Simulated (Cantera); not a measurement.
A Cantera script and what it prints.

```python
import numpy as np
import cantera as ct

gas_names = """
    O2
""".split()
cond_names = """
    Ti4O7(s) Ti4O7(L) TiO(a) TiO(b) TiO(L)
""".split()


# ... load() reads the species with a 1 bar reference pressure and builds the phases ...
species = {s.name: s for s in load("nasa_gas.yaml", gas_names) + load("nasa_condensed.yaml", cond_names)}
# Each term lists the table entries of one substance; the one whose range holds T is used.
reactions = {
    '2 Ti4O7 = 3 O2(g) + 8 TiO':
        [(-2, ['Ti4O7(s)', 'Ti4O7(L)']), (3, ['O2']), (8, ['TiO(a)', 'TiO(b)', 'TiO(L)'])],
}


def pick(names, T):
    return next(species[n] for n in names if species[n].thermo.min_temp <= T <= species[n].thermo.max_temp)


results = []
for label, terms in reactions.items():
    print(label)
    print("     T/K   dH/kJ  dS/(J/K)   dG/kJ   log10 K")
    for T in [300, 550, 700, 850, 1000, 1150, 1300, 1450, 1600, 1750]:
        used = [(nu, pick(names, T)) for nu, names in terms]
        dH = sum(nu * s.thermo.h(T) for nu, s in used) / 1e6
        dS = sum(nu * s.thermo.s(T) for nu, s in used) / 1e3
        dG = dH - T * dS / 1e3
        logK = -dG * 1e6 / (ct.gas_constant * T * np.log(10))
        results.append((label, T, dH, dS, dG, logK, [s.name for _, s in used]))
        print(f"{T:8g} {dH:8.1f} {dS:8.1f} {dG:8.1f} {logK:8.2f}")
```

Output:

```
2 Ti4O7 = 3 O2(g) + 8 TiO
     T/K   dH/kJ  dS/(J/K)   dG/kJ   log10 K
     300   2467.8    496.1   2318.9  -403.76
     550   2460.3    478.8   2196.9  -208.64
     700   2454.5    469.5   2125.8  -158.63
     850   2449.9    463.5   2055.9  -126.34
    1000   2447.0    460.4   1986.6  -103.77
    1150   2446.2    459.6   1917.7   -87.10
    1300   2481.1    487.2   1847.7   -74.24
    1450   2485.0    490.0   1774.5   -63.92
    1600   2491.2    494.1   1700.7   -55.52
    1750   2500.0    499.3   1626.2   -48.54
```

Standard-state values (1 bar) from the NASA 1993 polynomials, evaluated with Cantera. TiO: taken at fixed stoichiometry. Condensed species are held in their standard states even where they would react or evaporate.
